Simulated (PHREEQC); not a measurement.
PHREEQC input (Pitzer model, pitzer.dat):

```
SOLUTION 1
  temp 25
  units mol/kgw
  pH 7 charge
  Br 1.3
  Li 1.3
  S(6) 0.4
  K 0.8
END
```

Output (species under 1e-10 mol/kgw left out):

```
Initial solution 1.

-----------------------------Solution composition------------------------------

	Elements           Molality       Moles

	Br                1.300e+00   1.300e+00
	K                 8.000e-01   8.000e-01
	Li                1.300e+00   1.300e+00
	S(6)              4.000e-01   4.000e-01

----------------------------Description of solution----------------------------

                                       pH  =   7.146      Charge balance
                                       pe  =   4.000
    Specific Conductance (µS/cm,  25°C)  = 117725
                        Density (g/cm³)  =   1.12247
                               Volume (L)  =   1.05358
                        Activity of water  =   0.935
                 Ionic strength (mol/kgw)  =   2.500e+00
                       Mass of water (kg)  =   1.000e+00
                 Total alkalinity (eq/kg)  =   2.116e-16
                       Temperature (°C)  =  25.00
                  Electrical balance (eq)  =  -6.328e-15
 Percent error, 100*(Cat-|An|)/(Cat+|An|)  =  -0.00
                               Iterations  =  12
                         Gamma iterations  =   5
                      Osmotic coefficient  =   0.97836
                         Density of water  =   0.99704
                                  Total H  = 1.110124e+02
                                  Total O  = 5.710622e+01

----------------------------Distribution of species----------------------------

                                                    MacInnes  MacInnes
                                MacInnes       Log       Log       Log    mole V
   Species          Molality    Activity  Molality  Activity     Gamma  cm³/mol

   OH-             3.829e-07   1.325e-07    -6.417    -6.878    -0.461      0.08
   H+              7.023e-08   7.141e-08    -7.153    -7.146     0.007      0.00
   H2O             5.551e+01   9.352e-01     1.744    -0.029     0.000     18.07
Br            1.300e+00
   Br-             1.300e+00   7.695e-01     0.114    -0.114    -0.228     25.81
K             8.000e-01
   K+              8.000e-01   5.365e-01    -0.097    -0.270    -0.174     10.57
Li            1.300e+00
   Li+             1.300e+00   1.415e+00     0.114     0.151     0.037     -0.18
S(6)          4.000e-01
   SO4-2           4.000e-01   1.350e-02    -0.398    -1.870    -1.472     22.11
   HSO4-           3.127e-07   9.183e-08    -6.505    -7.037    -0.532     41.52

------------------------------Saturation indices-------------------------------

  Phase               SI** log IAP   log K(298 K,   1 atm)

  Arcanite         -0.53     -2.41   -1.88  K2SO4
  H2O(g)           -1.53     -0.03    1.50  H2O
  Misenite        -47.32    -58.13  -10.81  K8H6(SO4)7

**For a gas, SI = log10(fugacity). Fugacity = pressure * phi / 1 atm.
  For ideal gases, phi = 1.
```

Precipitation was switched off in this run. Species that the database lacks are ignored. Rows of some solids may be left out of the saturation table. The pe isn't typed and stays at its default of 4, so the indices of metals, sulfur and redox gases mean little.
